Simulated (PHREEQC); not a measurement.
PHREEQC input (ion-association model, phreeqc.dat):

```
SOLUTION 1
  temp 20
  units mg/L
  pH 3.66
  pe 8.8
  Na 71.1
  K 28.5
  Ca 68.3
  Mg 100
  Cl 35.8
  S(6) 697 as SO4
  Mn(2) 24.4
  O(0) 0.204
  Zn 17.4
  Br 0.124
END
```

Output (species under 1e-08 mol/kgw left out):

```
Initial solution 1.

-----------------------------Solution composition------------------------------

	Elements           Molality       Moles

	Br                1.553e-06   1.553e-06
	Ca                1.706e-03   1.706e-03
	Cl                1.011e-03   1.011e-03
	K                 7.296e-04   7.296e-04
	Mg                4.117e-03   4.117e-03
	Mn(2)             4.446e-04   4.446e-04
	Na                3.096e-03   3.096e-03
	O(0)              1.276e-05   1.276e-05
	S(6)              7.263e-03   7.263e-03
	Zn                2.665e-04   2.665e-04

----------------------------Description of solution----------------------------

                                       pH  =   3.660
                                       pe  =   8.800
    Specific Conductance (µS/cm,  20°C)  = 1323
                        Density (g/cm³)  =   0.99923
                               Volume (L)  =   1.00182
                        Activity of water  =   1.000
                 Ionic strength (mol/kgw)  =   2.322e-02
                       Mass of water (kg)  =   1.000e+00
                 Total alkalinity (eq/kg)  =  -3.161e-04
                       Temperature (°C)  =  20.00
                  Electrical balance (eq)  =   1.672e-03
 Percent error, 100*(Cat-|An|)/(Cat+|An|)  =   6.48
                               Iterations  =   4
                                  Total H  = 1.110127e+02
                                  Total O  = 5.553528e+01

---------------------------------Redox couples---------------------------------

	Redox couple             pe  Eh (volts)

	O(-2)/O(0)          16.9832      0.9878

----------------------------Distribution of species----------------------------

                                               Log       Log       Log    mole V
   Species          Molality    Activity  Molality  Activity     Gamma  cm³/mol

   H+              2.473e-04   2.188e-04    -3.607    -3.660    -0.053      0.00
   H2O             5.551e+01   9.997e-01     1.744    -0.000     0.000     18.05
Br            1.553e-06
   Br-             1.553e-06   1.331e-06    -5.809    -5.876    -0.067     24.41
Ca            1.706e-03
   Ca+2            1.311e-03   7.496e-04    -2.882    -3.125    -0.243    -17.87
   CaSO4           3.939e-04   3.960e-04    -3.405    -3.402     0.002      7.30
   CaHSO4+         6.152e-07   5.317e-07    -6.211    -6.274    -0.063     (0)
Cl            1.011e-03
   Cl-             1.010e-03   8.697e-04    -2.996    -3.061    -0.065     18.02
   MnCl+           8.156e-07   7.076e-07    -6.089    -6.150    -0.062     -4.36
   ZnCl+           2.320e-07   2.001e-07    -6.635    -6.699    -0.064    -19.18
K             7.296e-04
   K+              7.156e-04   6.157e-04    -3.145    -3.211    -0.065      8.94
   KSO4-           1.405e-05   1.222e-05    -4.852    -4.913    -0.061     34.07
Mg            4.117e-03
   Mg+2            3.015e-03   1.746e-03    -2.521    -2.758    -0.237    -21.30
   MgSO4           1.102e-03   1.108e-03    -2.958    -2.955     0.002      5.63
Mn(2)         4.446e-04
   Mn+2            3.448e-04   1.997e-04    -3.462    -3.700    -0.237    -19.40
   MnSO4           9.895e-05   9.948e-05    -4.005    -4.002     0.002     24.92
   MnCl+           8.156e-07   7.076e-07    -6.089    -6.150    -0.062     -4.36
Na            3.096e-03
   Na+             3.050e-03   2.644e-03    -2.516    -2.578    -0.062     -1.59
   NaSO4-          4.554e-05   3.960e-05    -4.342    -4.402    -0.061     14.91
O(0)          1.276e-05
   O2              6.382e-06   6.416e-06    -5.195    -5.193     0.002     29.98
S(6)          7.263e-03
   SO4-2           5.458e-03   3.086e-03    -2.263    -2.511    -0.248     14.23
   MgSO4           1.102e-03   1.108e-03    -2.958    -2.955     0.002      5.63
   CaSO4           3.939e-04   3.960e-04    -3.405    -3.402     0.002      7.30
   MnSO4           9.895e-05   9.948e-05    -4.005    -4.002     0.002     24.92
   ZnSO4           7.401e-05   7.441e-05    -4.131    -4.128     0.002     22.58
   HSO4-           6.826e-05   5.900e-05    -4.166    -4.229    -0.063     40.01
   NaSO4-          4.554e-05   3.960e-05    -4.342    -4.402    -0.061     14.91
   KSO4-           1.405e-05   1.222e-05    -4.852    -4.913    -0.061     34.07
   Zn(SO4)2-2      3.479e-06   1.941e-06    -5.459    -5.712    -0.253    -17.03
   CaHSO4+         6.152e-07   5.317e-07    -6.211    -6.274    -0.063     (0)
Zn            2.665e-04
   Zn+2            1.887e-04   1.069e-04    -3.724    -3.971    -0.247    -24.68
   ZnSO4           7.401e-05   7.441e-05    -4.131    -4.128     0.002     22.58
   Zn(SO4)2-2      3.479e-06   1.941e-06    -5.459    -5.712    -0.253    -17.03
   ZnCl+           2.320e-07   2.001e-07    -6.635    -6.699    -0.064    -19.18

------------------------------Saturation indices-------------------------------

  Phase               SI** log IAP   log K(293 K,   1 atm)

  Gypsum           -1.05     -5.64   -4.58  CaSO4:2H2O
  H2(g)           -24.96    -28.05   -3.09  H2
  H2O(g)           -1.63     -0.00    1.63  H2O
  Halite           -7.20     -5.64    1.57  NaCl
  Hausmannite     -26.51     35.78   62.29  Mn3O4
  Manganite        -9.26     16.08   25.34  MnOOH
  O2(g)            -2.34     -5.19   -2.85  O2
  Pyrochroite     -11.58      3.62   15.20  Mn(OH)2
  Pyrolusite      -13.65     28.54   42.19  MnO2:H2O
  Sylvite          -7.15     -6.27    0.87  KCl
  Zn(OH)2(e)       -8.15      3.35   11.50  Zn(OH)2

**For a gas, SI = log10(fugacity). Fugacity = pressure * phi / 1 atm.
  For ideal gases, phi = 1.
```

No solid was allowed to form. Rows of some solids may be left out of the saturation table.
